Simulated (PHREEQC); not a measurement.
## Acid rinse or clean: speciation

Consider water at 25 °C with 0.0036 mol HCl, 0.0168 mol ZnSO4 and 0.00112 mol MgCl2 per kg of water. Closed to the air; pH follows from the charge balance.

Equilibrium calculation in PHREEQC: ion-association model, wateq4f.dat.

Problem. Give the saturation index SI = log(IAP/K) of Goslarite (ZnSO4:7H2O), Epsomite (MgSO4:7H2O), before anything precipitates. Which could form?

Solution. Goslarite -2.68; Epsomite -3.66. All of them are undersaturated. (pH 2.67.)
